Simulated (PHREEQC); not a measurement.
0.98 mol of Pyrite (FeS2) reacts with 1 kg of water holding 0.023 mol Na2CO3 at 25 °C by the database's rate law, with log area 0.6 (m² per mol), exponents 0.67, 0.5 (O2) and -0.11 (H+). Oxygen is held at 0.21 atm. The system is closed to CO2. Only these solids could form: Goethite.

Equilibrium calculation in PHREEQC: ion-association model, phreeqc.dat.

| time (s) | pH | dissolved Fe (mol/kgw) | dissolved S (mol/kgw) | Goethite (mol) |
|---|---|---|---|---|
| 1000 | 11.09 | 3.76e-12 | 1.33e-5 | 6.67e-6 |
| 1580 | 11.09 | 3.74e-12 | 2.11e-5 | 1.05e-5 |
| 2510 | 11.08 | 3.71e-12 | 3.35e-5 | 1.67e-5 |
| 3980 | 11.08 | 3.66e-12 | 5.30e-5 | 2.65e-5 |
| 6310 | 11.07 | 3.58e-12 | 8.40e-5 | 4.20e-5 |
| 10000 | 11.05 | 3.47e-12 | 0.000133 | 6.64e-5 |
| 15800 | 11.03 | 3.30e-12 | 0.000209 | 0.000105 |
| 25100 | 10.99 | 3.04e-12 | 0.000331 | 0.000165 |
| 39800 | 10.94 | 2.68e-12 | 0.000521 | 0.000261 |
| 63100 | 10.86 | 2.22e-12 | 0.000817 | 0.000409 |
| 100000 | 10.74 | 1.69e-12 | 0.00127 | 0.000637 |
| 158000 | 10.57 | 1.17e-12 | 0.00197 | 0.000983 |
| 251000 | 10.37 | 7.39e-13 | 0.00303 | 0.00151 |
| 398000 | 10.11 | 4.20e-13 | 0.00460 | 0.00230 |
| 631000 | 9.76 | 2.03e-13 | 0.00692 | 0.00346 |
| 1000000 | 9.06 | 6.27e-14 | 0.0102 | 0.00508 |

Goethite from the start (pH 11.09).

Species that the database lacks are ignored.
